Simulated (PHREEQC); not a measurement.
PHREEQC input (ion-association model, phreeqc.dat):

```
SOLUTION 1
  temp 25
  units mmol/kgw
  pH 7 charge
  F 5.072
  N(-3) 0.086
END
```

Output (species under 1e-12 mol/kgw left out):

```
Initial solution 1.

-----------------------------Solution composition------------------------------

	Elements           Molality       Moles

	F                 5.072e-03   5.072e-03
	N(-3)             8.600e-05   8.600e-05

----------------------------Description of solution----------------------------

                                       pH  =   2.829      Charge balance
                                       pe  =   4.000
    Specific Conductance (µS/cm,  25°C)  = 615
                        Density (g/cm³)  =   0.99710
                               Volume (L)  =   1.00301
                        Activity of water  =   1.000
                 Ionic strength (mol/kgw)  =   1.632e-03
                       Mass of water (kg)  =   1.000e+00
                 Total alkalinity (eq/kg)  =  -4.986e-03
                       Temperature (°C)  =  25.00
                  Electrical balance (eq)  =  -2.590e-15
 Percent error, 100*(Cat-|An|)/(Cat+|An|)  =  -0.00
                               Iterations  =   7
                                  Total H  = 1.110178e+02
                                  Total O  = 5.550622e+01

----------------------------Distribution of species----------------------------

                                               Log       Log       Log    mole V
   Species          Molality    Activity  Molality  Activity     Gamma  cm³/mol

   H+              1.546e-03   1.482e-03    -2.811    -2.829    -0.018      0.00
   OH-             7.147e-12   6.831e-12   -11.146   -11.166    -0.020     -4.10
   H2O             5.551e+01   9.999e-01     1.744    -0.000     0.000     18.07
F             5.072e-03
   HF              3.419e-03   3.420e-03    -2.466    -2.466     0.000     12.50
   F-              1.611e-03   1.539e-03    -2.793    -2.813    -0.020     -1.31
   HF2-            2.113e-05   2.020e-05    -4.675    -4.695    -0.020     22.07
N(-3)         8.600e-05
   NH4+            8.600e-05   8.214e-05    -4.066    -4.085    -0.020     17.97
   NH3             3.158e-11   3.159e-11   -10.501   -10.500     0.000     24.42

------------------------------Saturation indices-------------------------------

  Phase               SI** log IAP   log K(298 K,   1 atm)

  H2(g)           -13.71    -16.81   -3.10  H2
  H2O(g)           -1.50     -0.00    1.50  H2O
  NH3(g)          -12.30    -10.50    1.80  NH3
  O2(g)           -55.87    -58.76   -2.89  O2

**For a gas, SI = log10(fugacity). Fugacity = pressure * phi / 1 atm.
  For ideal gases, phi = 1.
```

No solid was allowed to form. Rows of some solids may be left out of the saturation table. The pe isn't typed and stays at its default of 4, so the indices of metals, sulfur and redox gases mean little.
